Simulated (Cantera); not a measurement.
Standard-state values (1 bar) from the NASA 1993 polynomials, evaluated with Cantera. Values are per mole of reaction as written; species without (g) are pure solids or liquids, kept so even where they would boil at 1 bar.

Problem. Between 725 and 1225 K, where is each reaction favourable under standard conditions?
- CrO3(g) + NH3(g) ⇌ 3 OH(g) + CrN

Solution. 
- CrO3(g) + NH3(g) ⇌ 3 OH(g) + CrN: ΔG° is 238 kJ at 725 K and 158 kJ at 1225 K; it stays positive (K < 1). ΔH° is 357 kJ and ΔS° 163 J/K at 1225 K.
